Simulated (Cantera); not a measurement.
A perfectly stirred reactor is fed with C₂H₄ : O₂ : N₂ = 0.0032 : 0.024 : 1 (molar parts), at 7500 Torr; it is held at 1048 K, and followed from long to short residence time.

Computed with Cantera and GRI-Mech 3.0 (53 species, 325 reactions). GRI-Mech 3.0 was tuned for natural gas; its chemistry of ethylene as a main component is partial and can be far from experiment.

x: mole fraction; the columns are a selection and need not sum to one.

| τ (s) | x C₂H₄ | x O₂ | x CH₃ | x HCO | x NO | x C₂H |
|---|---|---|---|---|---|---|
| 1.8 | 5.76e-5 | 0.0146 | 3.33e-8 | 7.75e-11 | 9.76e-11 | <1e-12 |
| 0.71 | ? | 0.0149 | ? | 1.92e-10 | 5.48e-11 | <1e-12 |
| 0.28 | 0.000160 | 0.0154 | 9.09e-8 | 4.69e-10 | 2.95e-11 | <1e-12 |
| 0.11 | 0.000269 | 0.0161 | 1.49e-7 | 1.12e-9 | 1.61e-11 | <1e-12 |
| 0.045 | 0.000444 | 0.0169 | 2.36e-7 | 2.47e-9 | 9.74e-12 | 1.00e-12 |
| 0.018 | 0.000732 | 0.0181 | 3.67e-7 | 5.24e-9 | 6.39e-12 | 1.89e-12 |
| 0.0071 | 0.00118 | 0.0194 | 5.41e-7 | 1.00e-8 | 4.11e-12 | 2.89e-12 |
| 0.0028 | ? | 0.0209 | ? | 1.58e-8 | 2.19e-12 | 3.00e-12 |
| 0.0011 | 0.00247 | 0.0223 | 8.16e-7 | 1.68e-8 | <1e-12 | 1.55e-12 |
| 0.00044 | 0.00296 | 0.0231 | 6.86e-7 | 7.65e-9 | <1e-12 | <1e-12 |
| 0.00018 | 0.00312 | 0.0234 | <1e-12 | <1e-12 | <1e-12 | <1e-12 |

**Question.** Some entries are withheld; supply them.

**Answer.** 
- 0.71, x C₂H₄: 9.55e-5
- 0.71, x CH₃: 5.52e-8
- 0.0028, x C₂H₄: 0.00180
- 0.0028, x CH₃: 7.21e-7
